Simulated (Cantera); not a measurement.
Cantera run:

```python
import numpy as np
import cantera as ct

gas_names = """
    C CCL CCLF3 CCL2 CCL2F2 CCL3 CCL3F CCL4 CF CF2 CF3 CF4 CH CHCL CHCLF2 CHCL2F CHCL3 CHF3 CH2 CH2CLF
    CH2CL2 CH2F2 CH3 CH3CL CH3F CH4 C2 C2CL2 C2CL4 C2CL6 C2F2 C2F4 C2H C2HCL C2HF C2H2,acetylene
    C2H2,vinylidene C2H3,vinyl C2H4 C2H5 C2H6 C3 C3H3,propargyl C3H4,allene C3H4,propyne C3H4,cyclo-
    C3H5,allyl C3H6,propylene C3H6,cyclo- C3H7,n-propyl C3H7,i-propyl C3H8 C4 C4H2 C4H4,1,3-cyclo-
    C4H6,butadiene C4H6,2-butyne C4H6,cyclo- C4H8,1-butene C4H8,cis2-buten C4H8,tr2-butene
    C4H8,isobutene C4H8,cyclo- C4H9,n-butyl C4H9,i-butyl C4H9,s-butyl C4H9,t-butyl C4H10,isobutane
    C4H10,n-butane C5 C5H6,1,3cyclo- C5H8,cyclo- C5H10,1-pentene C5H10,cyclo- C5H11,pentyl
    C5H11,t-pentyl C5H12,n-pentane C5H12,i-pentane CH3C(CH3)2CH3 C6H2 C6H5,phenyl C6H6 C6H10,cyclo-
    C6H12,1-hexene C6H12,cyclo- C6H13,n-hexyl C7H7,benzyl C7H8 C7H14,1-heptene C7H15,n-heptyl
    C7H16,n-heptane C8H8,styrene C8H10,ethylbenz C8H16,1-octene C8H17,n-octyl C8H18,isooctane
    C8H18,n-octane C9H19,n-nonyl C10H8,naphthale C10H21,n-decyl C12H9,o-bipheny C12H10,bipheny CL CLF
    CLF3 CL2 F F2 H HCL HF H2 H2F2 H3F3 H4F4 H5F5 H6F6 H7F7
""".split()
cond_names = """
    C(gr) C6H6(L) C7H8(L) C8H18(L),n-octa
""".split()


def load(file, names, dense=False):
    # The tables refer to 1 bar. Condensed volumes are neglected.
    table = {s.name: s for s in ct.Species.list_from_file(file)}
    out = []
    for n in names:
        d = dict(table[n].input_data)
        d["thermo"] = dict(d["thermo"], **{"reference-pressure": 1e5})
        if dense:
            d["equation-of-state"] = {"model": "constant-volume", "density": "1e6 g/cm^3"}
        out.append(ct.Species.from_dict(d))
    return out


gas = ct.Solution(thermo="ideal-gas", species=load("nasa_gas.yaml", gas_names))
cond = {s.name: ct.Solution(thermo="fixed-stoichiometry", species=[s], name=s.name)
        for s in load("nasa_condensed.yaml", cond_names, dense=True)}
atoms = {
    'CF4': {'C': 1, 'F': 4},
    'H2': {'H': 2},
    'HCl': {'H': 1, 'CL': 1},
}
top_T = {'C(gr)': 4500}  # K; cautious upper limits of use, not melting points


def equilibrate(T, P, feed):
    n = {}
    for name, mol in feed.items():
        for a, k in atoms[name].items():
            n[a] = n.get(a, 0.0) + k * mol
    gas.TPX = T, P, n
    mass = sum(n.values()) * gas.mean_molecular_weight
    gas.equilibrate("TP")
    valid = [c for c in cond.values() if c.min_temp <= T <= top_T.get(c.name, c.max_temp)]
    mix = ct.Mixture([(gas, mass / gas.mean_molecular_weight)] + [(c, 0.0) for c in valid])
    mix.T, mix.P = T, P
    mix.equilibrate("TP", solver="vcs", rtol=1e-11, max_steps=5000)
    return mix


results = []
feed = {'CF4': 1, 'H2': 3.9, 'HCl': 0.13}  # mol
T = 3275  # K
for P in [1, 3.6, 13, 46, 170, 600, 2200, 7700, 28000, 100000]:
    mix = equilibrate(T, P, feed)
    results.append((T, P, feed, dict(zip(mix.species_names, mix.species_moles))))
    x = sorted(zip(gas.X, gas.species_names), reverse=True)
    print(f"T = {T:g} K  P = {P:g} Pa  gas = {mix.phase_moles(0):.4g} mol")
    print("   x: " + "  ".join(f"{s} {v:.3e}" for v, s in x if v > 0.0001))
    print("   condensed (mol): " + ("  ".join(f"{mix.phase(i).name} {mix.phase_moles(i):.4g}"
          for i in range(1, mix.n_phases) if mix.phase_moles(i) > 1e-12) or "none"))
```

It prints:

```
T = 3275 K  P = 1 Pa  gas = 13.04 mol
   x: H 6.066e-01  F 3.051e-01  C 7.644e-02  CL 9.971e-03  HF 1.613e-03
   condensed (mol): none
T = 3275 K  P = 3.6 Pa  gas = 12.98 mol
   x: H 6.052e-01  F 3.022e-01  C 7.607e-02  CL 1.002e-02  HF 5.739e-03  C2 3.280e-04  CF 2.896e-04  H2 1.123e-04
   condensed (mol): none
T = 3275 K  P = 13 Pa  gas = 12.77 mol
   x: H 6.003e-01  F 2.924e-01  C 7.448e-02  HF 1.989e-02  CL 1.017e-02  C2 1.135e-03  CF 9.904e-04  H2 3.992e-04  C3 1.845e-04
   condensed (mol): none
T = 3275 K  P = 46 Pa  gas = 12.17 mol
   x: H 5.868e-01  F 2.638e-01  C 6.744e-02  HF 6.205e-02  CL 1.065e-02  C2 3.293e-03  CF 2.862e-03  C3 1.714e-03  H2 1.349e-03
   condensed (mol): none
T = 3275 K  P = 170 Pa  gas = 10.91 mol
   x: H 5.544e-01  F 1.981e-01  HF 1.627e-01  C 4.782e-02  CL 1.177e-02  C3 8.346e-03  C2 6.118e-03  CF 5.634e-03  H2 4.452e-03  C2H 3.764e-04  HCL 1.410e-04
   condensed (mol): none
T = 3275 K  P = 600 Pa  gas = 9.572 mol
   x: H 5.024e-01  HF 2.980e-01  F 1.134e-01  C 2.672e-02  C3 1.814e-02  CL 1.308e-02  H2 1.290e-02  C2 6.742e-03  CF 6.361e-03  C2H 1.327e-03  HCL 5.010e-04  C2H2,acetylene 1.386e-04
   condensed (mol): none
T = 3275 K  P = 2200 Pa  gas = 8.577 mol
   x: H 4.343e-01  HF 4.120e-01  F 4.947e-02  H2 3.535e-02  C3 2.570e-02  CL 1.351e-02  C 1.262e-02  C2 5.515e-03  CF 4.805e-03  C2H 3.440e-03  HCL 1.640e-03  C2H2,acetylene 1.139e-03  C5 2.518e-04  CH 1.044e-04
   condensed (mol): none
T = 3275 K  P = 7700 Pa  gas = 7.845 mol
   x: HF 4.856e-01  H 3.453e-01  H2 7.822e-02  C3 2.707e-02  F 2.096e-02  CL 1.238e-02  C2H 6.528e-03  C2H2,acetylene 6.014e-03  C 5.570e-03  HCL 4.181e-03  C2 3.761e-03  CF 3.144e-03  C5 6.331e-04  C4H2 1.930e-04  C4 1.456e-04  CH 1.283e-04
   condensed (mol): none
T = 3275 K  P = 28000 Pa  gas = 7.129 mol
   x: HF 5.496e-01  H 2.383e-01  H2 1.355e-01  C2H2,acetylene 1.748e-02  C3 1.618e-02  CL 9.849e-03  F 9.450e-03  HCL 8.350e-03  C2H 7.559e-03  C 1.984e-03  CF 1.837e-03  C2 1.735e-03  C4H2 9.410e-04  C5 6.349e-04  CH 1.147e-04  C4 1.128e-04
   condensed (mol): C(gr) 0.1854
T = 3275 K  P = 100000 Pa  gas = 6.619 mol
   x: HF 5.987e-01  H2 1.900e-01  H 1.493e-01  C2H2,acetylene 2.451e-02  HCL 1.283e-02  CL 6.761e-03  C2H 4.737e-03  F 4.600e-03  C3 4.530e-03  C4H2 1.320e-03  CF 8.940e-04  C 5.556e-04  C2 4.859e-04  C5 1.778e-04  C2H2,vinylidene 1.377e-04
   condensed (mol): C(gr) 0.457
```

These are equilibrium values from Cantera (NASA tables, ideal gas, pure condensed phases), not measurements of a reactor.
